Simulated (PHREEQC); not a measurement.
Part of a PHREEQC output (ion-association model, phreeqc.dat) (species under 1e-09 mol/kgw left out):

```
Initial solution 1.

-----------------------------Solution composition------------------------------

	Elements           Molality       Moles

	C(4)              2.700e-04   2.700e-04
	Cl                1.900e-02   1.900e-02
	Na                1.954e-02   1.954e-02
	P                 4.500e-03   4.500e-03

----------------------------Description of solution----------------------------

                                       pH  =   2.596      Charge balance
                                       pe  =   4.000
    Specific Conductance (µS/cm,  25°C)  = 3196
                        Density (g/cm³)  =   0.99812
                               Volume (L)  =   1.00346
                        Activity of water  =   0.999
                 Ionic strength (mol/kgw)  =   2.240e-02
                       Mass of water (kg)  =   1.000e+00
                 Total alkalinity (eq/kg)  =  -3.960e-03
                       Total CO2 (mol/kg)  =   2.700e-04
                       Temperature (°C)  =  25.00
                  Electrical balance (eq)  =   3.097e-16
 Percent error, 100*(Cat-|An|)/(Cat+|An|)  =   0.00
                               Iterations  =  10
                                  Total H  = 1.110254e+02
                                  Total O  = 5.552476e+01

----------------------------Distribution of species----------------------------

                                               Log       Log       Log    mole V
   Species          Molality    Activity  Molality  Activity     Gamma  cm³/mol

   H+              2.862e-03   2.533e-03    -2.543    -2.596    -0.053      0.00
   H2O             5.551e+01   9.992e-01     1.744    -0.000     0.000     18.07
C(4)          2.700e-04
   CO2             2.699e-04   2.713e-04    -3.569    -3.566     0.002     34.43
   HCO3-           5.469e-08   4.760e-08    -7.262    -7.322    -0.060     24.84
   (CO2)2          1.344e-09   1.351e-09    -8.871    -8.869     0.002     68.87
Cl            1.900e-02
   Cl-             1.900e-02   1.638e-02    -1.721    -1.786    -0.064     18.19
Na            1.954e-02
   Na+             1.954e-02   1.695e-02    -1.709    -1.771    -0.062     -1.31
   NaHPO4-         2.755e-09   2.398e-09    -8.560    -8.620    -0.060     35.10
P             4.500e-03
   H2PO4-          3.401e-03   2.960e-03    -2.468    -2.529    -0.060     33.34
   H3PO4           1.098e-03   1.104e-03    -2.959    -2.957     0.002     47.41
   HPO4-2          1.276e-07   7.255e-08    -6.894    -7.139    -0.245      7.16
   NaHPO4-         2.755e-09   2.398e-09    -8.560    -8.620    -0.060     35.10

------------------------------Saturation indices-------------------------------

  Phase               SI** log IAP   log K(298 K,   1 atm)

  CO2(g)           -2.10     -3.57   -1.47  CO2
  H2(g)           -13.24    -16.34   -3.10  H2
  H2O(g)           -1.50     -0.00    1.50  H2O
  Halite           -5.13     -3.56    1.57  NaCl
  O2(g)           -56.80    -59.70   -2.89  O2

**For a gas, SI = log10(fugacity). Fugacity = pressure * phi / 1 atm.
  For ideal gases, phi = 1.
```

### Question
What share of the P does its main species hold, and what mean charge does dissolved P carry?

### Answer
H2PO4- holds 76 % of the P; over all its species the charge per P is -0.76.

No solid was allowed to form. Complexes and solids missing from the database can't appear. Rows of some solids may be left out of the saturation table. The pe isn't typed and stays at its default of 4, so the indices of metals, sulfur and redox gases mean little.
